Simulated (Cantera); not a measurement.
Premixed flame

A freely propagating, adiabatic, planar premixed flame of 7.13 % C₂H₄, 19.5 % O₂, 73.4 % N₂, unburnt at 700 K and 61000 Pa; multicomponent transport, grid criteria slope 0.08 and curve 0.16, no radiation.

Model: GRI-Mech 3.0 (53 species, 325 reactions), integrated in Cantera. GRI-Mech 3.0 was tuned for natural gas; its chemistry of ethylene as a main component is partial and can be far from experiment. Burning velocities carry a grid error of a few per cent, more on coarse grids.

```tsv
z (mm)	T (K)	u (m/s)	x C₂H₄	x O₂	x O	x C₂H₂	x H	x CH₂CO
-1.10	700	3.82	0.0713	0.195	<1e-8	<1e-8	<1e-8	<1e-8
-0.732	700	3.82	0.0712	0.194	<1e-8	4.12e-8	<1e-8	1.75e-8
-0.549	701	3.83	0.0711	0.194	<1e-8	3.25e-7	1.52e-8	1.74e-7
-0.366	709	3.89	0.0707	0.193	2.46e-7	5.60e-6	9.75e-7	4.45e-6
-0.183	930	5.18	0.0610	0.172	3.07e-5	0.000378	0.000271	0.000585
-0.0914	1337	7.63	0.0372	0.132	0.000353	0.00206	0.00200	0.00310
0	1756	10.2	0.0106	0.0854	0.00152	0.00391	0.00586	0.00334
0.0914	2000	11.8	0.00106	0.0530	0.00412	0.00150	0.0106	0.00105
0.183	2074	12.2	4.26e-5	0.0371	0.00730	0.000140	0.0143	0.000143
0.366	2106	12.4	2.88e-8	0.0269	0.00965	2.57e-7	0.0181	9.74e-7
0.732	2140	12.5	<1e-8	0.0226	0.00981	<1e-8	0.0196	<1e-8
1.46	2182	12.7	<1e-8	0.0207	0.00908	<1e-8	0.0182	<1e-8
2.93	2242	13.0	<1e-8	0.0192	0.00779	<1e-8	0.0152	<1e-8
```
x: mole fraction of selected species; z is measured from the peak of heat release.

The laminar burning velocity is 381 cm/s and the thermal thickness comes out as 0.366 mm. The peak x(O) comes out as 0.00990, the peak x(C₂H₂) is 0.00393 and the peak x(H) is 0.0196. The peak x(CH₂CO) is 0.00389.
